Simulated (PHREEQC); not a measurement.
PHREEQC input (ion-association model, phreeqc.dat):

```
SOLUTION 1
  temp 25
  units mol/kgw
  pH 7 charge
  C(4) 0.00203
  K 0.003
END
```

Output (species under 1e-12 mol/kgw left out):

```
Initial solution 1.

-----------------------------Solution composition------------------------------

	Elements           Molality       Moles

	C(4)              2.030e-03   2.030e-03
	K                 3.000e-03   3.000e-03

----------------------------Description of solution----------------------------

                                       pH  =  10.090      Charge balance
                                       pe  =   4.000
    Specific Conductance (µS/cm,  25°C)  = 396
                        Density (g/cm³)  =   0.99723
                               Volume (L)  =   1.00302
                        Activity of water  =   1.000
                 Ionic strength (mol/kgw)  =   3.837e-03
                       Mass of water (kg)  =   1.000e+00
                 Total alkalinity (eq/kg)  =   3.000e-03
                       Total CO2 (mol/kg)  =   2.030e-03
                       Temperature (°C)  =  25.00
                  Electrical balance (eq)  =  -1.387e-11
 Percent error, 100*(Cat-|An|)/(Cat+|An|)  =  -0.00
                               Iterations  =   8
                                  Total H  = 1.110138e+02
                                  Total O  = 5.551244e+01

----------------------------Distribution of species----------------------------

                                               Log       Log       Log    mole V
   Species          Molality    Activity  Molality  Activity     Gamma  cm³/mol

   OH-             1.332e-04   1.244e-04    -3.876    -3.905    -0.029     -4.08
   H+              8.651e-11   8.135e-11   -10.063   -10.090    -0.027      0.00
   H2O             5.551e+01   9.999e-01     1.744    -0.000     0.000     18.07
C(4)          2.030e-03
   HCO3-           1.193e-03   1.117e-03    -2.923    -2.952    -0.028     24.72
   CO3-2           8.370e-04   6.440e-04    -3.077    -3.191    -0.114     -5.16
   CO2             2.041e-07   2.043e-07    -6.690    -6.690     0.000     34.43
K             3.000e-03
   K+              3.000e-03   2.803e-03    -2.523    -2.552    -0.029      9.04

------------------------------Saturation indices-------------------------------

  Phase               SI** log IAP   log K(298 K,   1 atm)

  CO2(g)           -5.22     -6.69   -1.47  CO2
  H2(g)           -28.23    -31.33   -3.10  H2
  H2O(g)           -1.50     -0.00    1.50  H2O
  O2(g)           -26.83    -29.72   -2.89  O2

**For a gas, SI = log10(fugacity). Fugacity = pressure * phi / 1 atm.
  For ideal gases, phi = 1.
```

This is a speciation only: nothing precipitates in the calculation. Complexes and solids missing from the database can't appear. Rows of some solids may be left out of the saturation table. The pe isn't typed and stays at its default of 4, so the indices of metals, sulfur and redox gases mean little.
